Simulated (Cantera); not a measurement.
What does this Cantera script print?

```python
import numpy as np
import cantera as ct

gas_names = """
    C CCL CCL2 CCL3 CCL4 CH CHCL CHCL3 CH2 CH2CL2 CH3 CH3CL CH4 C2 C2CL2 C2CL4 C2CL6 C2H C2HCL
    C2H2,acetylene C2H2,vinylidene C2H3,vinyl C2H4 C2H5 C2H6 C3 C3H3,propargyl C3H4,allene C3H4,propyne
    C3H4,cyclo- C3H5,allyl C3H6,propylene C3H6,cyclo- C3H7,n-propyl C3H7,i-propyl C3H8 C4 C4H2
    C4H4,1,3-cyclo- C4H6,butadiene C4H6,2-butyne C4H6,cyclo- C4H8,1-butene C4H8,cis2-buten
    C4H8,tr2-butene C4H8,isobutene C4H8,cyclo- C4H9,n-butyl C4H9,i-butyl C4H9,s-butyl C4H9,t-butyl
    C4H10,isobutane C4H10,n-butane C5 C5H6,1,3cyclo- C5H8,cyclo- C5H10,1-pentene C5H10,cyclo-
    C5H11,pentyl C5H11,t-pentyl C5H12,n-pentane C5H12,i-pentane CH3C(CH3)2CH3 C6H2 C6H5,phenyl C6H6
    C6H10,cyclo- C6H12,1-hexene C6H12,cyclo- C6H13,n-hexyl C7H7,benzyl C7H8 C7H14,1-heptene
    C7H15,n-heptyl C7H16,n-heptane C8H8,styrene C8H10,ethylbenz C8H16,1-octene C8H17,n-octyl
    C8H18,isooctane C8H18,n-octane C9H19,n-nonyl C10H8,naphthale C10H21,n-decyl C12H9,o-bipheny
    C12H10,bipheny CL CL2 H HCL H2 Si SiC SiC2 SiC4H12 SiCL SiCL2 SiCL3 SiCL4 SiH SiHCL3 SiH2 SiH2CL2
    SiH3 SiH3CL SiH4 Si2 Si2C Si3
""".split()
cond_names = """
    C(gr) C6H6(L) C7H8(L) C8H18(L),n-octa Si(cr) Si(L) SiC(b)
""".split()


def load(file, names, dense=False):
    # The tables refer to 1 bar. Condensed volumes are neglected.
    table = {s.name: s for s in ct.Species.list_from_file(file)}
    out = []
    for n in names:
        d = dict(table[n].input_data)
        d["thermo"] = dict(d["thermo"], **{"reference-pressure": 1e5})
        if dense:
            d["equation-of-state"] = {"model": "constant-volume", "density": "1e6 g/cm^3"}
        out.append(ct.Species.from_dict(d))
    return out


gas = ct.Solution(thermo="ideal-gas", species=load("nasa_gas.yaml", gas_names))
cond = {s.name: ct.Solution(thermo="fixed-stoichiometry", species=[s], name=s.name)
        for s in load("nasa_condensed.yaml", cond_names, dense=True)}
atoms = {
    'SiHCl3': {'Si': 1, 'H': 1, 'CL': 3},
    'CH4': {'C': 1, 'H': 4},
    'H2': {'H': 2},
}
top_T = {'C(gr)': 4500, 'SiC(b)': 3050}  # K; cautious upper limits of use, not melting points


def equilibrate(T, P, feed):
    n = {}
    for name, mol in feed.items():
        for a, k in atoms[name].items():
            n[a] = n.get(a, 0.0) + k * mol
    gas.TPX = T, P, n
    mass = sum(n.values()) * gas.mean_molecular_weight
    gas.equilibrate("TP")
    valid = [c for c in cond.values() if c.min_temp <= T <= top_T.get(c.name, c.max_temp)]
    mix = ct.Mixture([(gas, mass / gas.mean_molecular_weight)] + [(c, 0.0) for c in valid])
    mix.T, mix.P = T, P
    mix.equilibrate("TP", solver="vcs", rtol=1e-11, max_steps=5000)
    return mix


results = []
feed = {'SiHCl3': 1, 'CH4': 1, 'H2': 850}  # mol
T = 2023  # K
for P in [100, 270, 720, 1900, 5200, 14000, 37000, 100000]:
    mix = equilibrate(T, P, feed)
    results.append((T, P, feed, dict(zip(mix.species_names, mix.species_moles))))

top = {s: max(r[3][s] / sum(r[3][g] for g in gas_names) for r in results) for s in gas_names}
cols = sorted((s for s in top if top[s] > 0.0001), key=lambda s: -top[s])[:5]
seen = [c for c in cond_names if any(r[3].get(c, 0) > 1e-12 for r in results)]
print("log10 of partial pressures in bar; condensed amounts in mol")
print(f"{'P/Pa':>10s}" + "".join(f"{s[:9]:>10s}" for s in cols + seen))
for T, P, feed, n in results:
    ng = sum(n[g] for g in gas_names)
    print(f"{P:10.4g}" + "".join(f"{np.log10(max(n[s] / ng * P / 1e5, 1e-99)):10.3f}" for s in cols)
          + "".join(f"{n.get(c, 0):10.4g}" for c in seen))
```

Result:

```
log10 of partial pressures in bar; condensed amounts in mol
      P/Pa        H2         H       HCL        Si C2H2,acet    SiC(b)
       100    -3.028    -4.236    -5.488    -5.974    -6.275         0
       270    -2.587    -4.015    -5.044    -5.555    -5.842         0
       720    -2.154    -3.799    -4.611    -5.292    -5.557    0.2883
      1900    -1.729    -3.586    -4.185    -5.160    -5.397    0.6165
      5200    -1.289    -3.366    -3.745    -5.028    -5.221    0.7877
   1.4e+04    -0.858    -3.150    -3.313    -4.905    -5.035      0.87
   3.7e+04    -0.435    -2.939    -2.890    -4.786    -4.851    0.9059
     1e+05    -0.002    -2.723    -2.458    -4.642    -4.706    0.9133
```

Method: chemical equilibrium by Gibbs-energy minimisation in Cantera with the NASA 1993 tables (ideal gas, pure condensed phases). Gases not in the tables: Si2H6 and higher silanes.
